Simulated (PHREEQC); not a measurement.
Part of a PHREEQC output (ion-association model, phreeqc.dat) (species under 1e-09 mol/kgw left out):

```
Initial solution 1.

-----------------------------Solution composition------------------------------

	Elements           Molality       Moles

	C(4)              1.700e-03   1.700e-03
	Cl                4.200e-01   4.200e-01
	Mg                2.138e-01   2.138e-01
	Na                1.700e-03   1.700e-03
	S(6)              3.800e-03   3.800e-03

----------------------------Description of solution----------------------------

                                       pH  =   7.441      Charge balance
                                       pe  =   4.000
    Specific Conductance (µS/cm,  20°C)  = 29178
                        Density (g/cm³)  =   1.01730
                               Volume (L)  =   1.00324
                        Activity of water  =   0.989
                 Ionic strength (mol/kgw)  =   6.352e-01
                       Mass of water (kg)  =   1.000e+00
                 Total alkalinity (eq/kg)  =   1.700e-03
                       Total CO2 (mol/kg)  =   1.700e-03
                       Temperature (°C)  =  20.00
                           Pressure (atm)  = 50.00
                  Electrical balance (eq)  =   3.001e-16
 Percent error, 100*(Cat-|An|)/(Cat+|An|)  =   0.00
                               Iterations  =   7
                                  Total H  = 1.110141e+02
                                  Total O  = 5.552648e+01

----------------------------Distribution of species----------------------------

                                               Log       Log       Log    mole V
   Species          Molality    Activity  Molality  Activity     Gamma  cm³/mol

   OH-             3.165e-07   1.951e-07    -6.500    -6.710    -0.210     -2.70
   H+              4.773e-08   3.621e-08    -7.321    -7.441    -0.120      0.00
   H2O             5.551e+01   9.892e-01     1.744    -0.005     0.000     18.01
C(4)          1.700e-03
   HCO3-           9.180e-04   6.251e-04    -3.037    -3.204    -0.167     26.55
   MgHCO3+         6.969e-04   4.431e-04    -3.157    -3.353    -0.197      5.82
   CO2             4.520e-05   5.232e-05    -4.345    -4.281     0.064     34.17
   MgCO3           3.591e-05   4.156e-05    -4.445    -4.381     0.064    -16.70
   CO3-2           3.584e-06   7.708e-07    -5.446    -6.113    -0.667     -2.08
   NaHCO3          4.014e-07   4.646e-07    -6.396    -6.333     0.064      1.80
   NaCO3-          1.802e-08   1.343e-08    -7.744    -7.872    -0.128      2.57
Cl            4.200e-01
   Cl-             4.200e-01   2.677e-01    -0.377    -0.572    -0.196     18.61
Mg            2.138e-01
   Mg+2            2.105e-01   6.167e-02    -0.677    -1.210    -0.533    -19.92
   MgSO4           2.546e-03   2.947e-03    -2.594    -2.531     0.064      5.79
   MgHCO3+         6.969e-04   4.431e-04    -3.157    -3.353    -0.197      5.82
   MgCO3           3.591e-05   4.156e-05    -4.445    -4.381     0.064    -16.70
   MgOH+           5.427e-06   3.850e-06    -5.265    -5.415    -0.149     (0)
Na            1.700e-03
   Na+             1.698e-03   1.222e-03    -2.770    -2.913    -0.143     -0.62
   NaSO4-          2.043e-06   1.391e-06    -5.690    -5.857    -0.167     20.64
   NaHCO3          4.014e-07   4.646e-07    -6.396    -6.333     0.064      1.80
   NaCO3-          1.802e-08   1.343e-08    -7.744    -7.872    -0.128      2.57
S(6)          3.800e-03
   MgSO4           2.546e-03   2.947e-03    -2.594    -2.531     0.064      5.79
   SO4-2           1.252e-03   2.369e-04    -2.902    -3.625    -0.723     16.27
   NaSO4-          2.043e-06   1.391e-06    -5.690    -5.857    -0.167     20.64

------------------------------Saturation indices-------------------------------

  Phase               SI** log IAP   log K(293 K,  50 atm)

  CO2(g)           -2.84     -4.28   -1.44  CO2
  H2(g)           -22.92    -26.04   -3.11  H2
  H2O(g)           -1.62     -0.00    1.62  H2O
  Halite           -5.06     -3.49    1.57  NaCl
  O2(g)           -39.12    -42.00   -2.88  O2

**For a gas, SI = log10(fugacity). Fugacity = pressure * phi / 1 atm.
  For ideal gases, phi = 1.
```

Task: What share of the S does its main species hold, and what mean charge does dissolved S carry?

Result: MgSO4 holds 67 % of the S; over all its species the charge per S is -0.66.

No solid was allowed to form. Under pressure, the constants of complexes without a molar volume in the database are unreliable. Rows of some solids may be left out of the saturation table. The pe isn't typed and stays at its default of 4, so the indices of metals, sulfur and redox gases mean little. Solids without a molar volume get a wrong pressure term in the table.
